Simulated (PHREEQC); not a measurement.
A made-up water analysis in mg/kgw, 30 °C, pH 6.72: Na 1640; K 368; Ca 90.1; Mg 314; Cl 3760; S(6) as SO4 289; Alkalinity as HCO3 0.697; Sr 66.4; Li 0.554.

Valence states are taken as typed.

The numbers come from PHREEQC with the Pitzer model, pitzer.dat.

| quantity | before | after |
|---|---|---|
| HCO3- (mol/kgw) | 1.15e-5 | 1.16e-5 |
| CO2 (mol/kgw) | 3.57e-6 | 4.52e-6 |
| MgOH+ (mol/kgw) | 6.35e-8 | 1.71e-8 |
| HSO4- (mol/kgw) | 1.99e-8 | 1.35e-8 |
| MgCO3 (mol/kgw) | 9.93e-9 | 6.16e-9 |
| CO3-2 (mol/kgw) | 9.37e-9 | 6.80e-9 |
| SI of Celestite (SrSO4) | -0.05 | -0.10 |
| SI of Gypsum (CaSO4:2H2O) | -1.67 | -1.64 |

### Question
Name the change that produced these shifts.
(A) temperature from 30 to 15 °C at the same typed pH
(B) pH from 6.72 to 7.72 at the same alkalinity
(C) Ca from 90.1 to 45 mg/kgw
(D) pH from 6.72 to 7.22 at the same alkalinity

### Answer
A, temperature from 30 to 15 °C at the same typed pH

No solid was allowed to form.
